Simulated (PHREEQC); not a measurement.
PHREEQC input (ion-association model, wateq4f.dat):

```
SOLUTION 1
  temp 85
  units mmol/kgw
  pH 7 charge
  K 37.4
  Si 16
  B 0.33
END
```

Output (species under 1e-12 mol/kgw left out):

```
Initial solution 1.

-----------------------------Solution composition------------------------------

	Elements           Molality       Moles

	B                 3.300e-04   3.300e-04
	K                 3.740e-02   3.740e-02
	Si                1.600e-02   1.600e-02

----------------------------Description of solution----------------------------

                                       pH  =  10.728      Charge balance
                                       pe  =   4.000
                        Activity of water  =   0.999
                 Ionic strength (mol/kgw)  =   3.882e-02
                       Mass of water (kg)  =   1.000e+00
                 Total alkalinity (eq/kg)  =   3.740e-02
                       Temperature (°C)  =  85.00
                  Electrical balance (eq)  =  -1.582e-13
 Percent error, 100*(Cat-|An|)/(Cat+|An|)  =  -0.00
                               Iterations  =   7
                                  Total H  = 1.110800e+02
                                  Total O  = 5.559120e+01

----------------------------Distribution of species----------------------------

                                               Log       Log       Log    mole V
   Species          Molality    Activity  Molality  Activity     Gamma  cm³/mol

   OH-             1.999e-02   1.617e-02    -1.699    -1.791    -0.092     (0)
   H+              2.203e-11   1.870e-11   -10.657   -10.728    -0.071      0.00
   H2O             5.551e+01   9.987e-01     1.744    -0.001     0.000     18.60
B             3.300e-04
   H2BO3-          3.266e-04   2.609e-04    -3.486    -3.584    -0.098     (0)
   H3BO3           3.377e-06   3.407e-06    -5.471    -5.468     0.004     (0)
K             3.740e-02
   K+              3.740e-02   3.028e-02    -1.427    -1.519    -0.092     (0)
O(0)          4.790e-11
   O2              2.395e-11   2.416e-11   -10.621   -10.617     0.004     (0)
Si            1.600e-02
   H3SiO4-         1.425e-02   1.158e-02    -1.846    -1.936    -0.090     (0)
   H2SiO4-2        1.417e-03   6.554e-04    -2.849    -3.184    -0.335     (0)
   H4SiO4          3.374e-04   3.404e-04    -3.472    -3.468     0.004     (0)

------------------------------Saturation indices-------------------------------

  Phase               SI** log IAP   log K(358 K,   1 atm)

  Chalcedony       -0.50     -3.47   -2.97  SiO2
  Cristobalite     -0.56     -3.47   -2.91  SiO2
  H2(g)           -29.46    -32.82   -3.37  H2
  H2O(g)           -0.22     -0.00    0.22  H2O
  O2(g)            -7.51    -10.62   -3.11  O2
  Quartz           -0.22     -3.47   -3.24  SiO2
  Silicagel        -0.99     -3.47   -2.47  SiO2
  SiO2(a)          -1.17     -3.47   -2.30  SiO2

**For a gas, SI = log10(fugacity). Fugacity = pressure * phi / 1 atm.
  For ideal gases, phi = 1.
```

Precipitation was switched off in this run. Constants without temperature data keep their 25 °C values here. Rows of some solids may be left out of the saturation table. The pe isn't typed and stays at its default of 4, so the indices of metals, sulfur and redox gases mean little. Solids whose constants lack an enthalpy keep their 25 °C log K in the table.
